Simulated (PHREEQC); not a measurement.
Predominance of Pb at 25 °C: total Pb 2e-05 mol/kgw, in an inert sodium salt; pH is set by adding NaOH or an inert acid, and the ionic strength runs from 0.10 to 0.63 mol/kgw over the map. No CO2 enters from the air. The second axis is log10 of total S(6) in mol/kgw; Pb is present as Pb, under 0.21 atm of O2. Solids allowed: Litharge, Anglesite, Larnakite. Others were left out.  Each point names the form that holds most of the Pb.

The numbers come from PHREEQC with the ion-association model, wateq4f.dat.

```
log total S(6) | pH from 1 to 9 in steps of 0.5
  -0.9 | A  C  C  C  C  C  C  C  C  C  C  C  B  B  B  B  B
  -1.4 | A  A  C  C  C  C  C  C  C  C  C  C  B  B  B  B  B
  -1.9 | A  A  A  A  A  A  A  A  A  A  A  A  B  B  B  B  B
  -2.4 | A  A  A  A  A  A  A  A  A  A  A  A  B  B  B  B  B
  -2.9 | A  A  A  A  A  A  A  A  A  A  A  A  A  B  B  B  B
  -3.4 | A  A  A  A  A  A  A  A  A  A  A  A  A  B  B  B  B
  -3.9 | A  A  A  A  A  A  A  A  A  A  A  A  A  A  B  B  B
  -4.4 | A  A  A  A  A  A  A  A  A  A  A  A  A  A  B  B  B
  -4.9 | A  A  A  A  A  A  A  A  A  A  A  A  A  A  A  D  D
  -5.4 | A  A  A  A  A  A  A  A  A  A  A  A  A  A  A  D  D
  -5.9 | A  A  A  A  A  A  A  A  A  A  A  A  A  A  A  D  D
  -6.4 | A  A  A  A  A  A  A  A  A  A  A  A  A  A  A  D  D
  -6.9 | A  A  A  A  A  A  A  A  A  A  A  A  A  A  A  D  D
```

Key: A = Pb+2, B = Larnakite (solid), C = PbSO4 (aq), D = PbOH+.

Phases and species missing from the database can't appear, and slow reactions may keep a real system off this map.
